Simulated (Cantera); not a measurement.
An adiabatic, constant-pressure homogeneous reactor starts with 15.2 % CH₄, 17.9 % O₂, 67.0 % N₂, equivalence ratio 1.7, at 1075 K and 353 Torr.

Model: GRI-Mech 3.0 (53 species, 325 reactions), integrated in Cantera.

### Question
Predict: time of steepest temperature rise; temperature at 2.00 s; equilibrium temperature; x(O₂) at 2.00 s; x(H₂O₂) at 2.00 s; x(CH₂O) at 2.00 s.

### Answer
time of steepest temperature rise: 0.830 s
temperature at 2.00 s: 2338 K
equilibrium temperature: 2338 K
x(O₂) at 2.00 s: 2.78e-5 (gas-phase equilibrium 2.78e-5)
x(H₂O₂) at 2.00 s: 2.71e-9 (gas-phase equilibrium 2.71e-9)
x(CH₂O) at 2.00 s: 2.24e-9 (gas-phase equilibrium 2.24e-9)
